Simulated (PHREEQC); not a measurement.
0.036 g of hydrous ferric oxide (600 m²/g; 0.2 weak and 0.005 strong sites per Fe, Dzombak-Morel constants, diffuse double layer) in 1 kg of water with 0.001 mol/kgw of an inert sodium salt and 5e-06 mol/kgw BaCl2, 1.1e-05 mol/kgw NaF and 1.7e-06 mol/kgw CuCl2, at 25 °C; the pH is set by adding NaOH or the inert anion's acid. O2 is buffered at 0.21 atm. CO2 from the air is kept out. No solid was allowed to form.

Base run: PHREEQC, ion-association model, wateq4f.dat. Each further column changes one thing. The table gives Cu sorbed (%).

```json
[
 {"pH": "4", "base": "0.3", "no electrostatic term (-no_edl)": "0.8", "background salt from 0.001 to 0.0001 mol/kgw": "0.3", "oxide from 0.036 to 0.18 g/kgw": "1.5", "7.9e-05 mol/kgw Ag2SO4 added": "0.7"},
 {"pH": "4.75", "base": "6.5", "no electrostatic term (-no_edl)": "(withheld)", "background salt from 0.001 to 0.0001 mol/kgw": "(withheld)", "oxide from 0.036 to 0.18 g/kgw": "23.5", "7.9e-05 mol/kgw Ag2SO4 added": "15.3"},
 {"pH": "5.12", "base": "22.3", "no electrostatic term (-no_edl)": "51.1", "background salt from 0.001 to 0.0001 mol/kgw": "(withheld)", "oxide from 0.036 to 0.18 g/kgw": "57.8", "7.9e-05 mol/kgw Ag2SO4 added": "40.7"},
 {"pH": "5.88", "base": "81.3", "no electrostatic term (-no_edl)": "96.0", "background salt from 0.001 to 0.0001 mol/kgw": "80.7", "oxide from 0.036 to 0.18 g/kgw": "97.0", "7.9e-05 mol/kgw Ag2SO4 added": "87.8"},
 {"pH": "6.25", "base": "94.8", "no electrostatic term (-no_edl)": "99.1", "background salt from 0.001 to 0.0001 mol/kgw": "94.7", "oxide from 0.036 to 0.18 g/kgw": "99.4", "7.9e-05 mol/kgw Ag2SO4 added": "95.3"},
 {"pH": "7", "base": "99.4", "no electrostatic term (-no_edl)": "99.9", "background salt from 0.001 to 0.0001 mol/kgw": "99.4", "oxide from 0.036 to 0.18 g/kgw": "99.9", "7.9e-05 mol/kgw Ag2SO4 added": "98.8"},
 {"pH": "7.75", "base": "99.6", "no electrostatic term (-no_edl)": "99.8", "background salt from 0.001 to 0.0001 mol/kgw": "99.6", "oxide from 0.036 to 0.18 g/kgw": "100.0", "7.9e-05 mol/kgw Ag2SO4 added": "98.8"},
 {"pH": "8.12", "base": "99.5", "no electrostatic term (-no_edl)": "99.5", "background salt from 0.001 to 0.0001 mol/kgw": "99.5", "oxide from 0.036 to 0.18 g/kgw": "99.9", "7.9e-05 mol/kgw Ag2SO4 added": "98.7"},
 {"pH": "8.88", "base": "98.9", "no electrostatic term (-no_edl)": "96.4", "background salt from 0.001 to 0.0001 mol/kgw": "98.9", "oxide from 0.036 to 0.18 g/kgw": "99.9", "7.9e-05 mol/kgw Ag2SO4 added": "98.2"},
 {"pH": "9.25", "base": "98.5", "no electrostatic term (-no_edl)": "88.7", "background salt from 0.001 to 0.0001 mol/kgw": "98.6", "oxide from 0.036 to 0.18 g/kgw": "99.9", "7.9e-05 mol/kgw Ag2SO4 added": "(withheld)"},
 {"pH": "10", "base": "98.0", "no electrostatic term (-no_edl)": "34.9", "background salt from 0.001 to 0.0001 mol/kgw": "98.1", "oxide from 0.036 to 0.18 g/kgw": "99.9", "7.9e-05 mol/kgw Ag2SO4 added": "87.3"}
]
```

Task: Complete the blanks.

Result: 
- 4.75, no electrostatic term (-no_edl): 19.0
- 4.75, background salt from 0.001 to 0.0001 mol/kgw: 5.7
- 5.12, background salt from 0.001 to 0.0001 mol/kgw: 20.6
- 9.25, 7.9e-05 mol/kgw Ag2SO4 added: 97.3

The database's constant for dissolved Cu(OH)2 is higher than later reviews accept. In at least one series the solution becomes supersaturated in solids that the run did not let form, among them Barite, Cerargyrite.
